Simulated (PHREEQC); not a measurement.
Part of a PHREEQC output (ion-association model, phreeqc.dat) (species under 1e-09 mol/kgw left out):

```
Initial solution 1.

-----------------------------Solution composition------------------------------

	Elements           Molality       Moles

	F                 3.000e-02   3.000e-02
	Si                3.800e-04   3.800e-04
	Tma               1.000e-03   1.000e-03

----------------------------Description of solution----------------------------

                                       pH  =   2.418      Charge balance
                                       pe  =   4.000
    Specific Conductance (µS/cm,  30°C)  = 1747
                        Density (g/cm³)  =   0.99601
                               Volume (L)  =   1.00469
                        Activity of water  =   0.999
                 Ionic strength (mol/kgw)  =   5.485e-03
                       Mass of water (kg)  =   1.000e+00
                 Total alkalinity (eq/kg)  =  -2.900e-02
                       Temperature (°C)  =  30.00
                  Electrical balance (eq)  =  -1.516e-13
 Percent error, 100*(Cat-|An|)/(Cat+|An|)  =  -0.00
                               Iterations  =   9
                                  Total H  = 1.110399e+02
                                  Total O  = 5.550622e+01

----------------------------Distribution of species----------------------------

                                               Log       Log       Log    mole V
   Species          Molality    Activity  Molality  Activity     Gamma  cm³/mol

   H+              4.105e-03   3.820e-03    -2.387    -2.418    -0.031      0.00
   H2O             5.551e+01   9.994e-01     1.744    -0.000     0.000     18.09
F             3.000e-02
   HF              2.301e-02   2.304e-02    -1.638    -1.638     0.001     12.71
   F-              3.981e-03   3.672e-03    -2.400    -2.435    -0.035     -1.25
   SiF6-2          3.800e-04   2.779e-04    -3.420    -3.556    -0.136     42.99
   HF2-            3.643e-04   3.364e-04    -3.439    -3.473    -0.035     22.30
Si            3.800e-04
   SiF6-2          3.800e-04   2.779e-04    -3.420    -3.556    -0.136     42.99
Tma           1.000e-03
   Tma+            1.000e-03   9.232e-04    -3.000    -3.035    -0.035     (0)

------------------------------Saturation indices-------------------------------

  Phase               SI** log IAP   log K(303 K,   1 atm)

  Chalcedony       -5.76     -9.26   -3.49  SiO2
  H2(g)           -12.90    -16.01   -3.11  H2
  H2O(g)           -1.38     -0.00    1.38  H2O
  O2(g)           -55.85    -58.78   -2.93  O2
  Quartz           -5.35     -9.26   -3.91  SiO2
  SiO2(a)          -6.59     -9.26   -2.67  SiO2

**For a gas, SI = log10(fugacity). Fugacity = pressure * phi / 1 atm.
  For ideal gases, phi = 1.
```

**Question.** What share of the F does its main species hold, and what mean charge does dissolved F carry?

**Answer.** HF holds 77 % of the F; over all its species the charge per F is -0.17.

Precipitation was switched off in this run. Species that the database lacks are ignored. (CH3)4N+ isn't in the database: it is added as a free cation with an ion size of 4 Å. SiF6-2 is the database's only silicon fluoride. Rows of some solids may be left out of the saturation table. The pe isn't typed and stays at its default of 4, so the indices of metals, sulfur and redox gases mean little. The printed conductance leaves out ions that have no diffusion coefficient in the database.
